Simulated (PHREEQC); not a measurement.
Synthetic water in mmol/kgw, 30 °C, pH 6.49, pe -1.5: Na 382; K 35.9; Ca 1.34; Mg 48.2; Cl 516; S(6) 12.8; Alkalinity (meq/kgw) 0.000289; Sr 0.927.

Valence states are taken as typed.

Model: ion-association model, wateq4f.dat, run in PHREEQC.

Precipitation was switched off in this run.

Question: Order these C species by the share of C that they hold, largest first: CO2, NaHCO3, HCO3-, MgHCO3+, CaHCO3+.

Answer: HCO3- (59 %), CO2 (25 %), MgHCO3+ (9.7 %), NaHCO3 (5.3 %), CaHCO3+ (0.25 %)

Question: Order these S species by the share of S that they hold, largest first: SO4-2, MgSO4, KSO4-, NaSO4-, CaSO4.

Answer: SO4-2 (49 %), MgSO4 (28 %), NaSO4- (19 %), KSO4- (2.4 %), CaSO4 (0.55 %)

The ionic strength is 0.573 mol/kgw. Saturation is exceeded, for instance for Celestite; the values hold only as long as no solid forms. Species that the database lacks are ignored.
